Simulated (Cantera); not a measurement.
Charge: 1 mol Cu, 0.16 mol NH3, 1 mol CO, equilibrated at 1 atm.

Cantera equilibrium calculation (NASA polynomials, part measured and part estimated; ideal gas, pure solids and liquids). Candidate condensed phases: C, C6H6, C7H8, C8H18, Cu, CuO, Cu(OH)2, Cu2O, H2O; 139 gas species. Rates play no part.

**Question.** Which condensed phases are stable at each of these points (T (K)): 973, 1023, 1073, 1123, 1173, 1223, 1273, 1323, 1373, 1423, 1473, 1523, 1573?

**Answer.** 
```tsv
T (K)	condensed phases	Cu condensed (%)
973	C(graphite) + Cu(s)	100.0
1023	C(graphite) + Cu(s)	100.0
1073	C(graphite) + Cu(s)	100.0
1123	C(graphite) + Cu(s)	100.0
1173	C(graphite) + Cu(s)	100.0
1223	C(graphite) + Cu(s)	100.0
1273	C(graphite) + Cu(s)	100.0
1323	C(graphite) + Cu(s)	100.0
1373	C(graphite) + Cu(l)	100.0
1423	C(graphite) + Cu(l)	100.0
1473	C(graphite) + Cu(l)	100.0
1523	C(graphite) + Cu(l)	100.0
1573	C(graphite) + Cu(l)	100.0
```

From 973 K to 1323 K the condensed part is C(graphite) + Cu(s). From 1373 K to 1573 K the condensed part is C(graphite) + Cu(l).
